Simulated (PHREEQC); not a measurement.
**Ultrapure water in contact with air or piping**

A made-up water analysis in mg/kgw, 25 °C, pH 6.9, pe 11: Na 0.024; K 0.00768; Ca 0.048; Mg 0.0156; Cl 0.0207; S(6) as SO4 0.0214; Alkalinity as HCO3 0.239; Ba 0.00145; Li 0.000145; Si as SiO2 0.0001.

Valence states are taken as typed.

All values are PHREEQC results (ion-association model, wateq4f.dat), not measurements.

Each row changes one thing in this solution. No solid was allowed to form.

```
case                                              HCO3- (mol/kgw)  CO2 (mol/kgw)  CO3-2 (mol/kgw)  CaHCO3+ (mol/kgw)  CaSO4 (mol/kgw)  MgSO4 (mol/kgw)  SI of Barite (BaSO4)  SI of Quartz (SiO2)
------------------------------------------------  ---------------  -------------  ---------------  -----------------  ---------------  ---------------  --------------------  -------------------
as made                                                   3.96e-6        1.12e-6          1.49e-9           5.97e-11         5.19e-11         3.27e-11                 -4.67                -4.80
pH from 6.9 to 7.2 at the same alkalinity              (withheld)        5.39e-7          2.86e-9         (withheld)         5.19e-11         3.27e-11                 -4.67                -4.80
all concentrations times 4 at the same typed pH           1.57e-5        4.42e-6          5.96e-9         (withheld)         8.09e-10         5.09e-10                 -3.48                -4.20
Si from 0.0001 to 0.0003 mg/kgw                           3.96e-6        1.12e-6          1.49e-9           5.97e-11         5.19e-11         3.27e-11                 -4.67                -4.32
S(6) from 0.0214 to 0.0642 mg/kgw                         3.96e-6        1.12e-6          1.49e-9           5.97e-11       (withheld)       (withheld)                 -4.19                -4.80
temperature from 25 to 5 °C at the same typed pH          4.03e-6        1.66e-6         9.00e-10           3.79e-11         4.25e-11         1.88e-11                 -4.28                -4.48
```

Complete the blanks.


- pH from 6.9 to 7.2 at the same alkalinity, HCO3- (mol/kgw): 3.81e-6
- pH from 6.9 to 7.2 at the same alkalinity, CaHCO3+ (mol/kgw): 5.75e-11
- all concentrations times 4 at the same typed pH, CaHCO3+ (mol/kgw): 9.35e-10
- S(6) from 0.0214 to 0.0642 mg/kgw, CaSO4 (mol/kgw): 1.55e-10
- S(6) from 0.0214 to 0.0642 mg/kgw, MgSO4 (mol/kgw): 9.78e-11

At this temperature some constants are extrapolated from 25 °C, and those without enthalpy data are left unchanged.
